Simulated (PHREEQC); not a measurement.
PHREEQC input (ion-association model, wateq4f.dat):

```
SOLUTION_MASTER_SPECIES
  Tma  Tma+  0  Tma  74.145  # tetramethylammonium, taken as a free cation
SOLUTION_SPECIES
  Tma+ = Tma+
    -log_k 0
    -gamma 4.0 0
SOLUTION 1
  temp 20
  units mmol/kgw
  pH 7 charge
  Tma 23
  S(6) 1.3
  K 2.6
  C(4) 0.013
END
```

Output (species under 1e-12 mol/kgw left out):

```
Initial solution 1.

-----------------------------Solution composition------------------------------

	Elements           Molality       Moles

	C(4)              1.300e-05   1.300e-05
	K                 2.600e-03   2.600e-03
	S(6)              1.300e-03   1.300e-03
	Tma               2.300e-02   2.300e-02

----------------------------Description of solution----------------------------

                                       pH  =  12.460      Charge balance
                                       pe  =   4.000
                        Activity of water  =   0.999
                 Ionic strength (mol/kgw)  =   2.689e-02
                       Mass of water (kg)  =   1.000e+00
                 Total alkalinity (eq/kg)  =   2.300e-02
                       Total CO2 (mol/kg)  =   1.300e-05
                       Temperature (°C)  =  20.00
                  Electrical balance (eq)  =  -5.308e-16
 Percent error, 100*(Cat-|An|)/(Cat+|An|)  =  -0.00
                               Iterations  =  10
                                  Total H  = 1.110354e+02
                                  Total O  = 5.553443e+01

----------------------------Distribution of species----------------------------

                                               Log       Log       Log    mole V
   Species          Molality    Activity  Molality  Activity     Gamma  cm³/mol

   OH-             2.297e-02   1.956e-02    -1.639    -1.709    -0.070     (0)
   H2O             5.551e+01   9.992e-01     1.744    -0.000     0.000     18.05
C(4)          1.300e-05
   CO3-2           1.293e-05   7.154e-06    -4.888    -5.145    -0.257     (0)
   HCO3-           6.830e-08   5.890e-08    -7.166    -7.230    -0.064     (0)
K             2.600e-03
   K+              2.588e-03   2.206e-03    -2.587    -2.656    -0.069     (0)
   KSO4-           1.158e-05   9.985e-06    -4.936    -5.001    -0.064     (0)
S(6)          1.300e-03
   SO4-2           1.288e-03   7.039e-04    -2.890    -3.152    -0.263     (0)
   KSO4-           1.158e-05   9.985e-06    -4.936    -5.001    -0.064     (0)
Tma           2.300e-02
   Tma+            2.300e-02   1.965e-02    -1.638    -1.707    -0.068     (0)

------------------------------Saturation indices-------------------------------

  Phase               SI** log IAP   log K(293 K,   1 atm)

  CO2(g)          -11.90    -13.31   -1.41  CO2
  H2(g)           -32.92    -36.05   -3.13  H2
  H2O(g)           -1.64     -0.00    1.64  H2O
  O2(g)           -19.07    -21.93   -2.85  O2

**For a gas, SI = log10(fugacity). Fugacity = pressure * phi / 1 atm.
  For ideal gases, phi = 1.
```

This is a speciation only: nothing precipitates in the calculation. Complexes and solids missing from the database can't appear. (CH3)4N+ isn't in the database: it is added as a free cation with an ion size of 4 Å. Rows of some solids may be left out of the saturation table. The pe isn't typed and stays at its default of 4, so the indices of metals, sulfur and redox gases mean little.
